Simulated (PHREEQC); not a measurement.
0.15 g of hydrous ferric oxide (600 m²/g; 0.2 weak and 0.005 strong sites per Fe, Dzombak-Morel constants, diffuse double layer) in 1 kg of water with 0.001 mol/kgw of an inert sodium salt, at 25 °C; the pH is set by adding NaOH or the inert anion's acid. Oxygen is held at 0.21 atm. No CO2 enters from the air. Precipitation was switched off in this run.

Base run: PHREEQC, ion-association model, wateq4f.dat. Each further column changes one thing. The table gives surface potential ψ (mV).

```tsv
pH	base	background salt from 0.001 to 0.0001 mol/kgw	oxide from 0.15 to 0.75 g/kgw	0.00022 mol/kgw NaAsO2 added
4	210	223	?	?
5	169	178	169	?
5.5	145	151	145	134
6	119	123	119	111
7	64	?	64	?
8	6	6	6	6
8.5	-23	-23	-23	-22
9	-51	?	-51	-49
10	-107	-110	-107	-103
```

### Question
Complete the blanks.

### Answer

- 4, oxide from 0.15 to 0.75 g/kgw: 208
- 4, 0.00022 mol/kgw NaAsO2 added: 188
- 5, 0.00022 mol/kgw NaAsO2 added: 154
- 7, background salt from 0.001 to 0.0001 mol/kgw: 65
- 7, 0.00022 mol/kgw NaAsO2 added: 61
- 9, background salt from 0.001 to 0.0001 mol/kgw: -52
